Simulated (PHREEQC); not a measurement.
Part of a PHREEQC output (ion-association model, wateq4f.dat) (species under 1e-09 mol/kgw left out):

```
Initial solution 1.

-----------------------------Solution composition------------------------------

	Elements           Molality       Moles

	Cl                2.800e-01   2.800e-01
	Cu(2)             4.400e-04   4.400e-04
	K                 2.800e-01   2.800e-01
	N(5)              4.100e-02   4.100e-02
	S(6)              4.400e-04   4.400e-04

----------------------------Description of solution----------------------------

                                       pH  =   1.504      Charge balance
                                       pe  =   4.000
                        Activity of water  =   0.989
                 Ionic strength (mol/kgw)  =   3.216e-01
                       Mass of water (kg)  =   1.000e+00
                 Total alkalinity (eq/kg)  =  -4.100e-02
                       Temperature (°C)  =  60.00
                  Electrical balance (eq)  =  -9.022e-13
 Percent error, 100*(Cat-|An|)/(Cat+|An|)  =  -0.00
                               Iterations  =   8
                                  Total H  = 1.110534e+02
                                  Total O  = 5.563098e+01

----------------------------Distribution of species----------------------------

                                               Log       Log       Log    mole V
   Species          Molality    Activity  Molality  Activity     Gamma  cm³/mol

   H+              4.075e-02   3.131e-02    -1.390    -1.504    -0.114      0.00
   H2O             5.551e+01   9.891e-01     1.744    -0.005     0.000     18.32
Cl            2.800e-01
   Cl-             2.798e-01   1.843e-01    -0.553    -0.734    -0.181     (0)
   CuCl+           2.011e-04   1.341e-04    -3.697    -3.873    -0.176     (0)
   CuCl2           1.729e-05   1.862e-05    -4.762    -4.730     0.032     (0)
   CuCl3-          3.181e-08   2.121e-08    -7.497    -7.673    -0.176     (0)
Cu(2)         4.400e-04
   Cu+2            2.213e-04   5.830e-05    -3.655    -4.234    -0.579     (0)
   CuCl+           2.011e-04   1.341e-04    -3.697    -3.873    -0.176     (0)
   CuCl2           1.729e-05   1.862e-05    -4.762    -4.730     0.032     (0)
   CuSO4           3.322e-07   3.577e-07    -6.479    -6.446     0.032     (0)
   CuCl3-          3.181e-08   2.121e-08    -7.497    -7.673    -0.176     (0)
K             2.800e-01
   K+              2.799e-01   1.844e-01    -0.553    -0.734    -0.181     (0)
   KSO4-           7.704e-05   5.417e-05    -4.113    -4.266    -0.153     (0)
N(5)          4.100e-02
   NO3-            4.100e-02   2.603e-02    -1.387    -1.585    -0.197     (0)
S(6)          4.400e-04
   HSO4-           2.549e-04   1.735e-04    -3.594    -3.761    -0.167     (0)
   SO4-2           1.077e-04   2.421e-05    -3.968    -4.616    -0.648     (0)
   KSO4-           7.704e-05   5.417e-05    -4.113    -4.266    -0.153     (0)
   CuSO4           3.322e-07   3.577e-07    -6.479    -6.446     0.032     (0)

------------------------------Saturation indices-------------------------------

  Phase               SI** log IAP   log K(333 K,   1 atm)

  Antlerite       -19.61    -11.32    8.29  Cu3(OH)4SO4
  Atacamite       -10.61     -4.70    5.90  Cu2(OH)3Cl
  Brochantite     -27.90    -12.56   15.34  Cu4(OH)6SO4
  Chalcanthite     -6.35     -8.87   -2.53  CuSO4:5H2O
  Cu(OH)2          -8.70     -1.24    7.47  Cu(OH)2
  Cu2(OH)3NO3     -13.46     -5.55    7.90  Cu2(OH)3NO3
  CuOCuSO4        -18.87    -10.08    8.79  CuO:CuSO4
  CuSO4           -10.46     -8.85    1.61  CuSO4
  H2(g)           -11.01    -14.29   -3.29  H2
  H2O(g)           -0.70     -0.00    0.70  H2O
  Langite         -26.30    -12.56   13.74  Cu4(OH)6SO4:H2O
  Melanothallite   -8.48     -5.70    2.78  CuCl2
  O2(g)           -50.63    -53.69   -3.06  O2
  Tenorite         -7.68     -1.23    6.45  CuO

**For a gas, SI = log10(fugacity). Fugacity = pressure * phi / 1 atm.
  For ideal gases, phi = 1.
```

Problem. What share of the S does its main species hold, and what mean charge does dissolved S carry?

Solution. HSO4- holds 58 % of the S; over all its species the charge per S is -1.24.

Precipitation was switched off in this run. Species that the database lacks are ignored. At this temperature some constants are extrapolated from 25 °C, and those without enthalpy data are left unchanged. Rows of some solids may be left out of the saturation table. The pe isn't typed and stays at its default of 4, so the indices of metals, sulfur and redox gases mean little. Solids whose constants lack an enthalpy keep their 25 °C log K in the table.
